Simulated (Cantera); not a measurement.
A freely propagating, adiabatic, planar premixed flame of 7.25 % C2H6, 19.5 % O2, 73.2 % N2, equivalence ratio 1.3, unburnt at 400 K and 10.0 bar; mixture-averaged transport, grid criteria slope 0.08 and curve 0.16, no radiation.

Model: GRI-Mech 3.0 (53 species, 325 reactions), integrated in Cantera. Burning velocities carry a grid error of a few per cent, more on coarse grids.

x: mole fraction of selected species; z is measured from the peak of heat release.

```tsv
z (mm)	T (K)	u (m/s)	x C2H6	x O2	x H2O2	x OH	x CH2CO	x H
-0.214	400	0.268	0.0724	0.195	1.65e-7	<1e-8	(withheld)	<1e-8
-0.143	404	0.271	0.0721	0.194	2.05e-6	<1e-8	(withheld)	<1e-8
-0.107	423	0.285	0.0715	0.191	1.18e-5	<1e-8	(withheld)	<1e-8
-0.0713	547	0.374	0.0678	0.179	8.11e-5	<1e-8	(withheld)	<1e-8
-0.0357	1046	0.741	0.0440	0.126	0.000326	7.44e-7	(withheld)	9.72e-7
-0.0178	1469	1.07	0.0166	0.0778	0.000121	5.97e-5	(withheld)	9.37e-5
0	1853	1.37	0.000876	0.0327	5.29e-6	0.000478	(withheld)	0.000891
0.0178	2045	1.51	8.74e-6	0.0107	1.39e-6	0.00108	(withheld)	0.00186
0.0357	2114	1.56	5.37e-7	0.00337	4.67e-7	0.00125	(withheld)	0.00213
0.0713	2152	1.58	1.33e-8	0.000458	1.06e-7	0.00104	(withheld)	0.00179
0.143	2168	1.59	<1e-8	4.45e-5	2.91e-8	0.000657	(withheld)	0.00114
0.285	2177	1.60	<1e-8	9.88e-6	<1e-8	0.000376	(withheld)	0.000648
0.571	2180	1.60	<1e-8	3.36e-6	<1e-8	0.000231	<1e-8	0.000397
```

Some entries are withheld; supply them.


- -0.214, x CH2CO: 1.81e-8
- -0.143, x CH2CO: 4.25e-7
- -0.107, x CH2CO: 4.38e-6
- -0.0713, x CH2CO: 6.69e-5
- -0.0357, x CH2CO: 0.000677
- -0.0178, x CH2CO: 0.00151
- 0, x CH2CO: 0.00119
- 0.0178, x CH2CO: 0.000197
- 0.0357, x CH2CO: 3.34e-5
- 0.0713, x CH2CO: 4.16e-6
- 0.143, x CH2CO: 4.57e-7
- 0.285, x CH2CO: 5.13e-8
